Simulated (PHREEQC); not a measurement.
PHREEQC input (ion-association model, phreeqc.dat):

```
SOLUTION 1
  temp 25
  units mol/kgw
  pH 7 charge
  F 0.146
  N(-3) 0.08
  S(6) 0.0011
END
```

Output:

```
Initial solution 1.

-----------------------------Solution composition------------------------------

	Elements           Molality       Moles

	F                 1.460e-01   1.460e-01
	N(-3)             8.000e-02   8.000e-02
	S(6)              1.100e-03   1.100e-03

----------------------------Description of solution----------------------------

                                       pH  =   3.142      Charge balance
                                       pe  =   4.000
    Specific Conductance (µS/cm,  25°C)  = 8378
                        Density (g/cm³)  =   0.99906
                               Volume (L)  =   1.00534
                        Activity of water  =   0.996
                 Ionic strength (mol/kgw)  =   8.133e-02
                       Mass of water (kg)  =   1.000e+00
                 Total alkalinity (eq/kg)  =  -6.820e-02
                       Temperature (°C)  =  25.00
                  Electrical balance (eq)  =  -7.828e-17
 Percent error, 100*(Cat-|An|)/(Cat+|An|)  =  -0.00
                               Iterations  =   8
                                  Total H  = 1.114006e+02
                                  Total O  = 5.551062e+01

----------------------------Distribution of species----------------------------

                                               Log       Log       Log    mole V
   Species          Molality    Activity  Molality  Activity     Gamma  cm³/mol

   H+              8.655e-04   7.217e-04    -3.063    -3.142    -0.079      0.00
   OH-             1.798e-11   1.397e-11   -10.745   -10.855    -0.110     -3.78
   H2O             5.551e+01   9.964e-01     1.744    -0.002     0.000     18.07
F             1.460e-01
   F-              6.523e-02   5.069e-02    -1.186    -1.295    -0.110     -1.08
   HF              5.385e-02   5.487e-02    -1.269    -1.261     0.008     12.50
   HF2-            1.346e-02   1.067e-02    -1.871    -1.972    -0.101     22.30
H(0)          7.238e-18
   H2              3.619e-18   3.687e-18   -17.441   -17.433     0.008     28.61
N(-3)         8.000e-02
   NH4+            7.970e-02   6.076e-02    -1.099    -1.216    -0.118     18.15
   NH4SO4-         3.029e-04   2.402e-04    -3.519    -3.619    -0.101     38.05
   NH3             4.708e-08   4.797e-08    -7.327    -7.319     0.008     24.42
O(0)          0.000e+00
   O2              0.000e+00   0.000e+00   -57.525   -57.517     0.008     30.40
S(6)          1.100e-03
   SO4-2           7.699e-04   3.069e-04    -3.114    -3.513    -0.399     15.47
   NH4SO4-         3.029e-04   2.402e-04    -3.519    -3.619    -0.101     38.05
   HSO4-           2.716e-05   2.153e-05    -4.566    -4.667    -0.101     40.51

------------------------------Saturation indices-------------------------------

  Phase               SI** log IAP   log K(298 K,   1 atm)

  H2(g)           -14.33    -17.43   -3.10  H2
  H2O(g)           -1.50     -0.00    1.50  H2O
  NH3(g)           -9.12     -7.32    1.80  NH3
  O2(g)           -54.62    -57.52   -2.89  O2

**For a gas, SI = log10(fugacity). Fugacity = pressure * phi / 1 atm.
  For ideal gases, phi = 1.
```

No solid was allowed to form. Species that the database lacks are ignored. Rows of some solids may be left out of the saturation table. The pe isn't typed and stays at its default of 4, so the indices of metals, sulfur and redox gases mean little. The printed conductance leaves out ions that have no diffusion coefficient in the database.
